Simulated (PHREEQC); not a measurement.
PHREEQC input (ion-association model, wateq4f.dat):

```
SOLUTION 1
  temp 24
  units mol/kgw
  pH 7 charge
  C(4) 0.0011
  K 0.0226
  B 0.0152
  Na 0.0076
  Cl 0.0215
END
```

Output (species under 1e-08 mol/kgw left out):

```
Initial solution 1.

-----------------------------Solution composition------------------------------

	Elements           Molality       Moles

	B                 1.520e-02   1.520e-02
	C(4)              1.100e-03   1.100e-03
	Cl                2.150e-02   2.150e-02
	K                 2.260e-02   2.260e-02
	Na                7.600e-03   7.600e-03

----------------------------Description of solution----------------------------

                                       pH  =   9.153      Charge balance
                                       pe  =   4.000
                        Activity of water  =   0.999
                 Ionic strength (mol/kgw)  =   3.029e-02
                       Mass of water (kg)  =   1.000e+00
                 Total alkalinity (eq/kg)  =   8.700e-03
                       Total CO2 (mol/kg)  =   1.100e-03
                       Temperature (°C)  =  24.00
                  Electrical balance (eq)  =   5.180e-18
 Percent error, 100*(Cat-|An|)/(Cat+|An|)  =   0.00
                               Iterations  =   6
                                  Total H  = 1.110516e+02
                                  Total O  = 5.555513e+01

----------------------------Distribution of species----------------------------

                                               Log       Log       Log    mole V
   Species          Molality    Activity  Molality  Activity     Gamma  cm³/mol

   OH-             1.563e-05   1.319e-05    -4.806    -4.880    -0.074     (0)
   H2O             5.551e+01   9.988e-01     1.744    -0.001     0.000     18.06
B             1.520e-02
   H3BO3           7.725e-03   7.779e-03    -2.112    -2.109     0.003     (0)
   H2BO3-          7.475e-03   6.253e-03    -2.126    -2.204    -0.078     (0)
C(4)          1.100e-03
   HCO3-           9.854e-04   8.431e-04    -3.006    -3.074    -0.068     (0)
   CO3-2           1.028e-04   5.512e-05    -3.988    -4.259    -0.271     (0)
   NaCO3-          7.369e-06   6.305e-06    -5.133    -5.200    -0.068     (0)
   NaHCO3          3.042e-06   3.064e-06    -5.517    -5.514     0.003     (0)
   CO2             1.341e-06   1.351e-06    -5.872    -5.869     0.003     (0)
Cl            2.150e-02
   Cl-             2.150e-02   1.816e-02    -1.668    -1.741    -0.073     (0)
K             2.260e-02
   K+              2.260e-02   1.909e-02    -1.646    -1.719    -0.073     (0)
Na            7.600e-03
   Na+             7.590e-03   6.462e-03    -2.120    -2.190    -0.070     (0)
   NaCO3-          7.369e-06   6.305e-06    -5.133    -5.200    -0.068     (0)
   NaHCO3          3.042e-06   3.064e-06    -5.517    -5.514     0.003     (0)

------------------------------Saturation indices-------------------------------

  Phase               SI** log IAP   log K(297 K,   1 atm)

  CO2(g)           -4.41     -5.87   -1.46  CO2
  H2(g)           -26.31    -29.45   -3.15  H2
  H2O(g)           -1.54     -0.00    1.54  H2O
  Halite           -5.51     -3.93    1.58  NaCl
  Nahcolite        -4.71     -5.26   -0.56  NaHCO3
  Natron           -7.29     -8.64   -1.35  Na2CO3:10H2O
  O2(g)           -30.92    -33.80   -2.89  O2
  Thermonatrite    -8.77     -8.64    0.13  Na2CO3:H2O
  Trona           -13.15    -13.90   -0.75  NaHCO3:Na2CO3:2H2O

**For a gas, SI = log10(fugacity). Fugacity = pressure * phi / 1 atm.
  For ideal gases, phi = 1.
```

Precipitation was switched off in this run. Species that the database lacks are ignored. Rows of some solids may be left out of the saturation table. The pe isn't typed and stays at its default of 4, so the indices of metals, sulfur and redox gases mean little.
